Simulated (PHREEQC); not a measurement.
PHREEQC input (ion-association model, phreeqc.dat):

```
SOLUTION 1
  temp 9.9
  units mol/kgw
  pH 7 charge
  Cl 0.3
  Sr 0.15
END
```

Output (species under 1e-10 mol/kgw left out):

```
Initial solution 1.

-----------------------------Solution composition------------------------------

	Elements           Molality       Moles

	Cl                3.000e-01   3.000e-01
	Sr                1.500e-01   1.500e-01

----------------------------Description of solution----------------------------

                                       pH  =   7.120      Charge balance
                                       pe  =   4.000
    Specific Conductance (µS/cm,  10°C)  = 17691
                        Density (g/cm³)  =   1.02052
                               Volume (L)  =   1.00319
                        Activity of water  =   0.992
                 Ionic strength (mol/kgw)  =   4.500e-01
                       Mass of water (kg)  =   1.000e+00
                 Total alkalinity (eq/kg)  =  -2.964e-12
                       Temperature (°C)  =   9.90
                  Electrical balance (eq)  =   4.833e-12
 Percent error, 100*(Cat-|An|)/(Cat+|An|)  =   0.00
                               Iterations  =   2
                                  Total H  = 1.110124e+02
                                  Total O  = 5.550622e+01

----------------------------Distribution of species----------------------------

                                               Log       Log       Log    mole V
   Species          Molality    Activity  Molality  Activity     Gamma  cm³/mol

   H+              9.833e-08   7.589e-08    -7.007    -7.120    -0.112      0.00
   OH-             5.893e-08   3.812e-08    -7.230    -7.419    -0.189     -4.01
   H2O             5.551e+01   9.923e-01     1.744    -0.003     0.000     18.02
Cl            3.000e-01
   Cl-             3.000e-01   1.989e-01    -0.523    -0.701    -0.178     17.90
Sr            1.500e-01
   Sr+2            1.500e-01   4.069e-02    -0.824    -1.390    -0.567    -16.48
   SrOH+           3.940e-08   2.729e-08    -7.405    -7.564    -0.159     (0)

------------------------------Saturation indices-------------------------------

  Phase               SI** log IAP   log K(283 K,   1 atm)

  H2(g)           -22.27    -25.32   -3.05  H2
  H2O(g)           -1.92     -0.00    1.91  H2O
  O2(g)           -44.11    -46.88   -2.76  O2

**For a gas, SI = log10(fugacity). Fugacity = pressure * phi / 1 atm.
  For ideal gases, phi = 1.
```

This is a speciation only: nothing precipitates in the calculation. Complexes and solids missing from the database can't appear. Away from 25 °C the constants follow the database's enthalpies or fits; those with neither stay at their 25 °C values. Rows of some solids may be left out of the saturation table. The pe isn't typed and stays at its default of 4, so the indices of metals, sulfur and redox gases mean little. Solids whose constants lack an enthalpy keep their 25 °C log K in the table.
